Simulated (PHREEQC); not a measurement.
Part of a PHREEQC output (ion-association model, wateq4f.dat) (species under 1e-09 mol/kgw left out):

```
Initial solution 1.

-----------------------------Solution composition------------------------------

	Elements           Molality       Moles

	Cl                2.500e-01   2.500e-01
	Na                7.000e-02   7.000e-02
	P                 7.000e-02   7.000e-02

----------------------------Description of solution----------------------------

                                       pH  =   0.837      Charge balance
                                       pe  =   4.000
                        Activity of water  =   0.990
                 Ionic strength (mol/kgw)  =   2.544e-01
                       Mass of water (kg)  =   1.000e+00
                 Total alkalinity (eq/kg)  =  -2.500e-01
                       Temperature (°C)  =  25.00
                  Electrical balance (eq)  =   5.744e-17
 Percent error, 100*(Cat-|An|)/(Cat+|An|)  =   0.00
                               Iterations  =  12
                                  Total H  = 1.114024e+02
                                  Total O  = 5.578622e+01

----------------------------Distribution of species----------------------------

                                               Log       Log       Log    mole V
   Species          Molality    Activity  Molality  Activity     Gamma  cm³/mol

   H+              1.844e-01   1.454e-01    -0.734    -0.837    -0.103      0.00
   H2O             5.551e+01   9.902e-01     1.744    -0.004     0.000     18.07
Cl            2.500e-01
   Cl-             2.500e-01   1.733e-01    -0.602    -0.761    -0.159     (0)
Na            7.000e-02
   Na+             7.000e-02   5.122e-02    -1.155    -1.291    -0.136     (0)
P             7.000e-02
   H3PO4           6.556e-02   6.952e-02    -1.183    -1.158     0.025     (0)
   H2PO4-          4.439e-03   3.247e-03    -2.353    -2.488    -0.136     (0)
   HPO4-2          5.067e-09   1.386e-09    -8.295    -8.858    -0.563     (0)

------------------------------Saturation indices-------------------------------

  Phase               SI** log IAP   log K(298 K,   1 atm)

  H2(g)            -9.67    -12.82   -3.15  H2
  H2O(g)           -1.51     -0.00    1.51  H2O
  Halite           -3.63     -2.05    1.58  NaCl
  O2(g)           -63.85    -66.74   -2.89  O2

**For a gas, SI = log10(fugacity). Fugacity = pressure * phi / 1 atm.
  For ideal gases, phi = 1.
```

Task: What share of the P does its main species hold, and what mean charge does dissolved P carry?

Result: H3PO4 holds 94 % of the P; over all its species the charge per P is -0.06.

This is a speciation only: nothing precipitates in the calculation. H3PO4, which wateq4f.dat lacks, is added to it with the constant of phreeqc.dat. Rows of some solids may be left out of the saturation table. The pe isn't typed and stays at its default of 4, so the indices of metals, sulfur and redox gases mean little.
